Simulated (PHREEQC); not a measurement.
PHREEQC input (ion-association model, wateq4f.dat):

```
SOLUTION_MASTER_SPECIES
  An  An-  0  An  62.0  # stands for a non-complexing anion
SOLUTION_SPECIES
  An- = An-
    -log_k 0
    -gamma 3.0 0
  PO4-3 + 3H+ = H3PO4  # constants of phreeqc.dat
    -log_k 21.721
    -delta_h -10.1 kJ
PHASES
  Fix_H+
    H+ = H+
    -log_k 0
SOLUTION 1
  temp 25
  units mmol/kgw
  pH 7 charge
  Cl 0.158
  Pb 0.079
  P 0.015
  Na 1.015
  An 1
END
SELECTED_OUTPUT 1
  -reset false
  -pH true
  -pe true
  -ionic_strength true
  -water true
  -totals Cl Na P Pb
  -molalities Hfo_wOH Hfo_wOH2+ Hfo_wO- Hfo_sOH Hfo_sOH2+ Hfo_sO- Hfo_sOPb+ Hfo_wOPb+ Hfo_wH2PO4 Hfo_wHPO4-
    Hfo_wPO4-2
  -saturation_indices Pb(OH)2 Cotunnite Laurionite Clpyromorphite Hxypyromorphite Halite
USER_PUNCH 1
  -headings sigma psi
  10 PUNCH EDL("sigma", "Hfo"), EDL("psi", "Hfo")
PRINT
  -reset false
USE solution 1
SURFACE 1
  Hfo_wOH 0.00719101 600 3.2
  Hfo_sOH 0.000179775
EQUILIBRIUM_PHASES 1
  Fix_H+ -3 HAn 10
    -force_equality true
  O2(g) -0.68 10
END
# ... the last block is repeated for the other 12 points of pH, with NaOH or the acid as the point needs
```

Selected output (columns that matter, 13 of 13 rows; pH added in front):

```
pH	mu	Na	P	Pb	m_Hfo_wOH	m_Hfo_wOH2+	m_Hfo_wO-	si_Pb(OH)2	si_Cotunnite	si_Clpyromorphite	si_Hxypyromorphite	si_Halite	sigma	psi
3	0.0052133	0.001015	3.0519e-12	6.4646e-05	0.0014267	0.0057411	8.1226e-06	-6.4758	-7.2278	-16.504	-31.308	-8.4449	0.29477	0.21801
3.5	0.0036616	0.001015	1.674e-12	3.2589e-05	0.0027776	0.0043578	4.0558e-05	-5.7533	-7.4944	-15.544	-29.853	-8.4344	0.22247	0.21263
4	0.0026641	0.001015	1.4624e-12	8.3193e-06	0.0039949	0.0030615	0.00011942	-5.3307	-8.0632	-15.555	-29.368	-8.4263	0.15266	0.20146
4.5	0.002033	0.001015	1.7644e-12	1.3668e-06	0.0048003	0.0021274	0.00024813	-5.1036	-8.8299	-16.153	-29.469	-8.4203	0.098585	0.18595
5	0.0016306	0.001015	2.7513e-12	1.899e-07	0.0052268	0.0015435	0.00040546	-4.9527	-9.6747	-16.814	-29.633	-8.416	0.060774	0.1668
5.5	0.0013769	0.001015	5.413e-12	2.4096e-08	0.0054119	0.0012087	0.00055513	-4.8449	-10.564	-17.405	-29.726	-8.4129	0.036036	0.1444
6	0.0012224	0.001015	1.3136e-11	2.85e-09	0.0054797	0.001025	0.00067108	-4.7731	-11.49	-17.946	-29.768	-8.411	0.020738	0.11938
6.5	0.0011309	0.001015	3.931e-11	3.2566e-10	0.0055013	0.00092495	0.00074956	-4.7285	-12.444	-18.463	-29.785	-8.4097	0.011621	0.09254
7	0.0010957	0.0010332	1.5478e-10	3.8469e-11	0.0055072	0.0008696	0.00079899	-4.7017	-13.417	-18.971	-29.793	-8.4015	0.0062707	0.064575
7.5	0.0011286	0.0010988	8.6518e-10	5.3019e-12	0.0055083	0.00083691	0.00083053	-4.685	-14.401	-19.475	-29.797	-8.3752	0.0029916	0.035987
8	0.0011535	0.001148	6.4822e-09	9.8262e-13	0.0055079	0.00081325	0.00085458	-4.6726	-15.389	-19.978	-29.8	-8.3566	0.00055579	0.007144
8.5	0.0011789	0.0011963	5.6445e-08	2.5744e-13	0.0055066	0.00079124	0.00087793	-4.6607	-16.377	-20.484	-29.806	-8.339	-0.0017553	-0.021735
9	0.0012166	0.0012627	5.0162e-07	9.3125e-14	0.0055039	0.00076371	0.00090867	-4.6452	-17.362	-21.025	-29.847	-8.316	-0.0046911	-0.050416
```

H3PO4, which wateq4f.dat lacks, is added to it with the constant of phreeqc.dat. The database has no phosphate complexes of Pb. The oxide is taken as insoluble; below pH 4 it would dissolve.
